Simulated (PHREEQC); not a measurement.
Part of a PHREEQC output (ion-association model, phreeqc.dat) (species under 1e-09 mol/kgw left out):

```
Initial solution 1.

-----------------------------Solution composition------------------------------

	Elements           Molality       Moles

	Na                3.120e-02   3.120e-02
	P                 3.010e-02   3.010e-02

----------------------------Description of solution----------------------------

                                       pH  =   5.564      Charge balance
                                       pe  =   4.000
    Specific Conductance (µS/cm,  25°C)  = 2295
                        Density (g/cm³)  =   0.99973
                               Volume (L)  =   1.00390
                        Activity of water  =   0.999
                 Ionic strength (mol/kgw)  =   3.225e-02
                       Mass of water (kg)  =   1.000e+00
                 Total alkalinity (eq/kg)  =   1.100e-03
                       Temperature (°C)  =  25.00
                  Electrical balance (eq)  =  -1.775e-11
 Percent error, 100*(Cat-|An|)/(Cat+|An|)  =  -0.00
                               Iterations  =   8
                                  Total H  = 1.110715e+02
                                  Total O  = 5.562662e+01

----------------------------Distribution of species----------------------------

                                               Log       Log       Log    mole V
   Species          Molality    Activity  Molality  Activity     Gamma  cm³/mol

   H+              3.129e-06   2.726e-06    -5.505    -5.564    -0.060      0.00
   OH-             4.418e-09   3.709e-09    -8.355    -8.431    -0.076     -3.93
   H2O             5.551e+01   9.990e-01     1.744    -0.000     0.000     18.07
Na            3.120e-02
   Na+             3.117e-02   2.645e-02    -1.506    -1.577    -0.071     -1.27
   NaHPO4-         3.404e-05   2.901e-05    -4.468    -4.537    -0.069     35.82
P             3.010e-02
   H2PO4-          2.898e-02   2.469e-02    -1.538    -1.607    -0.069     33.38
   HPO4-2          1.079e-03   5.624e-04    -2.967    -3.250    -0.283      7.27
   NaHPO4-         3.404e-05   2.901e-05    -4.468    -4.537    -0.069     35.82
   H3PO4           9.838e-06   9.911e-06    -5.007    -5.004     0.003     47.41

------------------------------Saturation indices-------------------------------

  Phase               SI** log IAP   log K(298 K,   1 atm)

  H2(g)           -19.18    -22.28   -3.10  H2
  H2O(g)           -1.50     -0.00    1.50  H2O
  O2(g)           -44.93    -47.82   -2.89  O2

**For a gas, SI = log10(fugacity). Fugacity = pressure * phi / 1 atm.
  For ideal gases, phi = 1.
```

Q: What share of the P does its main species hold, and what mean charge does dissolved P carry?

A: H2PO4- holds 96 % of the P; over all its species the charge per P is -1.04.

This is a speciation only: nothing precipitates in the calculation. Complexes and solids missing from the database can't appear. Rows of some solids may be left out of the saturation table. The pe isn't typed and stays at its default of 4, so the indices of metals, sulfur and redox gases mean little.
